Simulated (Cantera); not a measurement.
Source: NASA polynomial tables (part measured, part estimated), evaluated in Cantera. Values are per mole of reaction as written; species without (g) are pure solids or liquids, kept so even where they would boil at 1 bar.

CaCl2 ⇌ Ca(g) + Cl2(g)

```
T (K)  ΔH° (kJ)  ΔS° (J/K)  ΔG° (kJ)  log10 K  condensed phases
-----  --------  ---------  --------  -------  ----------------
300           ?          ?         ?        ?          CaCl2(s)
725       965.0      255.6     779.7   -56.17          CaCl2(s)
775       963.8      254.1     766.9   -51.69          CaCl2(s)
825       962.7      252.6     754.3   -47.76          CaCl2(s)
875       961.5      251.2     741.7   -44.27          CaCl2(s)
925       960.2      249.8     729.1   -41.17          CaCl2(s)
975       958.9      248.5     716.7   -38.40          CaCl2(s)
1025          ?          ?         ?        ?          CaCl2(s)
1075          ?          ?         ?        ?          CaCl2(l)
1125      924.9      215.9     682.0   -31.66          CaCl2(l)
```

Task: Some entries are withheld; supply them.

Result: 
- 300, ΔH° (kJ): 973.6
- 300, ΔS° (J/K): 273.2
- 300, ΔG° (kJ): 891.6
- 300, log10 K: -155.24
- 1025, ΔH° (kJ): 957.6
- 1025, ΔS° (J/K): 247.1
- 1025, ΔG° (kJ): 704.3
- 1025, log10 K: -35.89
- 1075, ΔH° (kJ): 927.1
- 1075, ΔS° (J/K): 218.0
- 1075, ΔG° (kJ): 692.8
- 1075, log10 K: -33.66
